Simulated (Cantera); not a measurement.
A Cantera script and its output.

```python
import numpy as np
import cantera as ct

gas = ct.Solution("gri30.yaml")
gas.TPX = 300, 120000, {'CH4': 1, 'O2': 1.54, 'N2': 5.78}
inlet = ct.Reservoir(gas, clone=True)
gas.equilibrate("HP")  # start burning
reactor = ct.IdealGasConstPressureReactor(gas, energy="on", clone=False)
exhaust = ct.Reservoir(gas, clone=True)
tau = [0.33, 0.13, 0.055, 0.023, 0.0094, 0.0039, 0.0016, 0.00066, 0.00027, 0.00011, 4.7e-05, 1.9e-05, 7.9e-06][0]
for a, b in ((inlet, reactor), (reactor, exhaust)):
    ct.MassFlowController(a, b, mdot=lambda t: reactor.mass / tau)
net = ct.ReactorNet([reactor])
show = ['CH4', 'O2', 'C2H4', 'CH2O', 'H2O2', 'C2H6']

rows = []
print(f"{'tau/s':>10s}{'T/K':>9s}" + "".join(f"{s:>11s}" for s in show))
for tau in [0.33, 0.13, 0.055, 0.023, 0.0094, 0.0039, 0.0016, 0.00066, 0.00027, 0.00011, 4.7e-05, 1.9e-05, 7.9e-06]:
    net.initial_time = 0.0
    net.advance(30 * tau)
    before = gas.X
    net.advance(40 * tau)
    drift = np.max(np.abs(gas.X - before) / (gas.X + 1e-9))
    rows.append([gas.T, *gas[show].X, drift])
    print(f"{tau:10.3e}{gas.T:9.1f}" + "".join(f"{x:11.3e}" for x in gas[show].X))
```

Output:

```
     tau/s      T/K        CH4         O2       C2H4       CH2O       H2O2       C2H6
 3.300e-01   2055.6  3.476e-05  4.557e-05  1.532e-08  7.041e-07  2.931e-09  7.319e-10
 1.300e-01   2052.6  5.001e-05  8.655e-05  4.111e-08  1.336e-06  5.022e-09  2.068e-09
 5.500e-02   2048.2  6.554e-05  1.544e-04  8.867e-08  2.309e-06  8.580e-09  4.649e-09
 2.300e-02   2041.8  8.553e-05  2.757e-04  1.791e-07  3.920e-06  1.472e-08  9.687e-09
 9.400e-03   2032.6  1.195e-04  5.020e-04  3.754e-07  6.768e-06  2.465e-08  2.085e-08
 3.900e-03   2020.2  1.849e-04  9.191e-04  8.685e-07  1.195e-05  3.897e-08  4.982e-08
 1.600e-03   2003.0  3.278e-04  1.756e-03  2.431e-06  2.254e-05  6.031e-08  1.476e-07
 6.600e-04   1976.3  6.732e-04  3.593e-03  8.555e-06  4.616e-05  9.765e-08  5.835e-07
 2.700e-04   1911.6  1.970e-03  9.459e-03  5.332e-05  1.196e-04  2.229e-07  5.183e-06
 1.100e-04    300.0  1.202e-01  1.851e-01 -6.086e-17 -4.514e-17 -2.534e-19 -7.956e-17
 4.700e-05    300.0  1.202e-01  1.851e-01 -1.929e-18 -1.431e-18 -8.030e-21 -2.521e-18
 1.900e-05    300.0  1.202e-01  1.851e-01 -2.255e-21 -1.673e-21 -9.390e-24 -2.948e-21
 7.900e-06    300.0  1.202e-01  1.851e-01 -1.425e-22 -1.057e-22 -5.931e-25 -1.862e-22
```

Model: GRI-Mech 3.0 (53 species, 325 reactions), integrated in Cantera.
